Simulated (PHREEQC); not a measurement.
Predominance of Cu at 25 °C: total Cu 3e-06 mol/kgw, C(4) 0.0021, in an inert sodium salt; pH is set by adding NaOH or an inert acid, and the ionic strength runs from 0.11 to 0.25 mol/kgw over the map. No CO2 enters from the air. The second axis is pe, inside the stability field of water, with full redox equilibrium; C(-4) is shut off. Solids allowed: Tenorite, Malachite, CuMetal, Cuprite. Others were left out.  Each point names the form that holds most of the Cu.

All values are PHREEQC results (ion-association model, wateq4f.dat), not measurements.

Question: Which form predominates at each of these points? (1) pH 9, pe 8 (Eh 0.47 V); (2) pH 3, pe 8 (Eh 0.47 V); (3) pH 10, pe 3.5 (Eh 0.21 V); (4) pH 4, pe -2.5 (Eh -0.15 V); (5) pH 9, pe 0.5 (Eh 0.03 V); (6) pH 1, pe 8 (Eh 0.47 V); (7) pH 9, pe -7 (Eh -0.41 V).

Answer: (1) Tenorite (solid); (2) Cu+2; (3) Tenorite (solid); (4) CuMetal (solid); (5) Cuprite (solid); (6) Cu+2; (7) CuMetal (solid).

Phases and species missing from the database can't appear, and slow reactions may keep a real system off this map.
